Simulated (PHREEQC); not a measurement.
Make-up at 25 °C: 9.1 mmol/kgw Pb(NO3)2 and 0.25 mmol/kgw NaH2PO4. Closed to the air; pH follows from the charge balance.

Computed with PHREEQC (ion-association model, wateq4f.dat).

Task: The ionic strength comes out as 0.0254 mol/kgw. What activity coefficients do NO3-, Pb+2, H2PO4-, HPO4-2, H+ get?

Result: NO3- 0.85, Pb+2 0.54, H2PO4- 0.86, HPO4-2 0.55, H+ 0.88.

No solid was allowed to form. Examples of supersaturated solids here: Hxypyromorphite. Others may be too. H3PO4, which wateq4f.dat lacks, is added to it with the constant of phreeqc.dat. The database has no phosphate complexes of Pb.
